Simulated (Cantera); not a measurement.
Charge: 1 mol C2H6, 0.023 mol O2, 1.5 mol N2, at 2250 °C and 173 Torr.

Method: chemical equilibrium by Gibbs-energy minimisation in Cantera with the NASA 1993 tables (ideal gas, pure condensed phases). Candidate condensed phases: C, C6H6, C7H8, C8H18, H2O; 136 gas species. Equilibrium is a limit: real reactors are often held back by kinetics, nucleation or transport.

Base state: H2 0.598, N2 0.305, H 0.0448, HCN 0.0320, CO 0.00989, C2H2 (acetylene) 0.00712, HNC 0.00385, CN 0.000143 (mole fractions); condensed: C(graphite).

Task: What changes in the equilibrium state with this change: O2 from 0.023 to 1.7 mol?

Result: 
```csv
species,before,after
CO,0.00989,0.273
H2,0.598,0.260
N2,0.305,0.227
H2O,3.12e-8,0.177
CO2,<1e-9,0.0297
HCN,0.0320,3.84e-8
H,0.0448,0.0295
C2H2 (acetylene),0.00712,<1e-9
OH,<1e-9,0.00428
HNC,0.00385,4.62e-9
O,<1e-9,0.000319
NO,<1e-9,0.000265
"C(graphite), mol",1.72,0
```

Task: What changes in the equilibrium state with this change: temperature from 2250 °C to 525 °C?

Result: 
```
species            before    after
----------------  -------  -------
H2                  0.598    0.535
N2                  0.305    0.363
CH4               1.19e-5   0.0913
H                  0.0448    <1e-9
HCN                0.0320  3.93e-8
C2H2 (acetylene)  0.00712    <1e-9
HNC               0.00385    <1e-9
H2O               3.12e-8  0.00811
C(graphite), mol     1.72     1.61
```
